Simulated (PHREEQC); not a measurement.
PHREEQC input (ion-association model, phreeqc.dat):

```
SOLUTION 1
  temp 46
  units mmol/kgw
  pH 7 charge
  Cl 87.2
  Cu(2) 40
  N(5) 35
  Fe(3) 2.4
END
```

Output (species under 1e-08 mol/kgw left out):

```
Initial solution 1.

-----------------------------Solution composition------------------------------

	Elements           Molality       Moles

	Cl                8.720e-02   8.720e-02
	Cu(2)             4.000e-02   4.000e-02
	Fe(3)             2.400e-03   2.400e-03
	N(5)              3.500e-02   3.500e-02

----------------------------Description of solution----------------------------

                                       pH  =   1.548      Charge balance
                                       pe  =   4.000
    Specific Conductance (µS/cm,  46°C)  = 29030
                        Density (g/cm³)  =   0.99601
                               Volume (L)  =   1.01201
                        Activity of water  =   0.997
                 Ionic strength (mol/kgw)  =   1.517e-01
                       Mass of water (kg)  =   1.000e+00
                 Total alkalinity (eq/kg)  =  -3.980e-02
                       Temperature (°C)  =  46.00
                  Electrical balance (eq)  =  -5.126e-17
 Percent error, 100*(Cat-|An|)/(Cat+|An|)  =  -0.00
                               Iterations  =  15
                                  Total H  = 1.110480e+02
                                  Total O  = 5.561151e+01

----------------------------Distribution of species----------------------------

                                               Log       Log       Log    mole V
   Species          Molality    Activity  Molality  Activity     Gamma  cm³/mol

   H+              3.529e-02   2.833e-02    -1.452    -1.548    -0.095      0.00
   H2O             5.551e+01   9.967e-01     1.744    -0.001     0.000     18.20
Cl            8.720e-02
   Cl-             7.916e-02   5.761e-02    -1.102    -1.239    -0.138     18.67
   CuCl+           6.357e-03   4.647e-03    -2.197    -2.333    -0.136     -3.01
   FeCl+2          1.200e-03   3.780e-04    -2.921    -3.422    -0.502     (0)
   CuCl2           1.716e-04   1.777e-04    -3.765    -3.750     0.015     49.70
   FeCl2+          6.972e-05   5.223e-05    -4.157    -4.282    -0.125     (0)
   FeCl3           2.906e-07   3.009e-07    -6.537    -6.522     0.015     (0)
   CuCl3-          7.037e-08   5.144e-08    -7.153    -7.289    -0.136     (0)
Cu(2)         4.000e-02
   Cu+2            3.347e-02   1.147e-02    -1.475    -1.941    -0.465    -26.08
   CuCl+           6.357e-03   4.647e-03    -2.197    -2.333    -0.136     -3.01
   CuCl2           1.716e-04   1.777e-04    -3.765    -3.750     0.015     49.70
   CuCl3-          7.037e-08   5.144e-08    -7.153    -7.289    -0.136     (0)
Fe(3)         2.400e-03
   FeCl+2          1.200e-03   3.780e-04    -2.921    -3.422    -0.502     (0)
   Fe+3            8.433e-04   1.167e-04    -3.074    -3.933    -0.859     (0)
   FeOH+2          2.671e-04   8.412e-05    -3.573    -4.075    -0.502     (0)
   FeCl2+          6.972e-05   5.223e-05    -4.157    -4.282    -0.125     (0)
   Fe2(OH)2+4      8.314e-06   8.466e-08    -5.080    -7.072    -1.992     (0)
   Fe(OH)2+        2.729e-06   2.063e-06    -5.564    -5.686    -0.122     (0)
   FeCl3           2.906e-07   3.009e-07    -6.537    -6.522     0.015     (0)
N(5)          3.500e-02
   NO3-            3.500e-02   2.485e-02    -1.456    -1.605    -0.149     31.36

------------------------------Saturation indices-------------------------------

  Phase               SI** log IAP   log K(319 K,   1 atm)

  Fe(OH)3(a)       -4.18      0.71    4.89  Fe(OH)3
  Goethite          2.41      0.71   -1.70  FeOOH
  H2(g)           -11.20    -14.33   -3.13  H2
  H2O(g)           -1.00     -0.00    1.00  H2O
  Hematite          6.91      1.42   -5.50  Fe2O3
  O2(g)           -54.38    -57.39   -3.01  O2

**For a gas, SI = log10(fugacity). Fugacity = pressure * phi / 1 atm.
  For ideal gases, phi = 1.
```

No solid was allowed to form. Saturation is exceeded, for instance for Hematite (slow to form), Goethite (slow to form); the values hold only as long as no solid forms. At this temperature some constants are extrapolated from 25 °C, and those without enthalpy data are left unchanged. Rows of some solids may be left out of the saturation table. The pe isn't typed and stays at its default of 4, so the indices of metals, sulfur and redox gases mean little. The printed conductance leaves out ions that have no diffusion coefficient in the database. Solids whose constants lack an enthalpy keep their 25 °C log K in the table.
